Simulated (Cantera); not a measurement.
Predominance diagram of Mg at 902 °C against the partial pressures of O2 and Cl2 (log10, bar). Standard-state values (1 bar) from the NASA 1993 polynomials, evaluated with Cantera. Candidates: Mg(l), MgCl2(l), MgO(s). Only these pure phases compete in this equilibrium. Not in the tables: oxide halides.

```
log p(Cl2) \ log p(O2)
        columns: -29, -27.4, -25.8, -24.2, -22.6, -20.9, -19.3, -17.7, -16.1, -14.5, -12.9, -11.3, -9.7, -8.1, -6.4, -4.8, -3.2, -1.6, 0
      0  A A A A A A A A A A A A A A A A A A B
   -2.1  A A A A A A A A A A A A A A A B B B B
   -4.2  A A A A A A A A A A A A A B B B B B B
   -6.4  A A A A A A A A A A B B B B B B B B B
   -8.5  A A A A A A A B B B B B B B B B B B B
  -10.6  A A A A A B B B B B B B B B B B B B B
  -12.8  A A B B B B B B B B B B B B B B B B B
  -14.9  B B B B B B B B B B B B B B B B B B B
    -17  B B B B B B B B B B B B B B B B B B B
```

A: MgCl2(l); B: MgO(s).
